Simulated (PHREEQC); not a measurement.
Dissolve 0.0095 mol FeSO4, 0.0054 mol ZnCl2, 0.00031 mol NaF and 0.034 mol NaCl per kg of water at 25 °C. Closed to the air; pH follows from the charge balance.

Equilibrium calculation in PHREEQC: ion-association model, wateq4f.dat.

Question: Give the saturation index SI = log(IAP/K) of Mirabilite (Na2SO4:10H2O), Goslarite (ZnSO4:7H2O), Zn(OH)2-a (Zn(OH)2), before anything precipitates. Which could form?

Answer: Mirabilite -4.61; Goslarite -3.39; Zn(OH)2-a -3.70. All of them are undersaturated. (pH 5.75.)

Fluoro complexes past AlF4- and FeF3 are missing from the database.

A positive SI says that a solid can form, not how fast.
